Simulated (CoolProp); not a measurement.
Computed with CoolProp (reference Helmholtz-energy equation of state, Akasaka 2012).

**Question.** Give the vapour pressure (kPa), vapour density (kg/m³), enthalpy of vaporisation (kJ/kg) of saturated CF3OCH3 (HFE-143m) at 274.3, 279.9, 293.9 K.

**Answer.** 
| T (K) | p (kPa) | vapour density (kg/m³) | enthalpy of vaporisation (kJ/kg) |
|---|---|---|---|
| 274.3 | 267 | 12.9 | 197 |
| 279.9 | 324 | 15.6 | 193 |
| 293.9 | 506 | 24.2 | 182 |
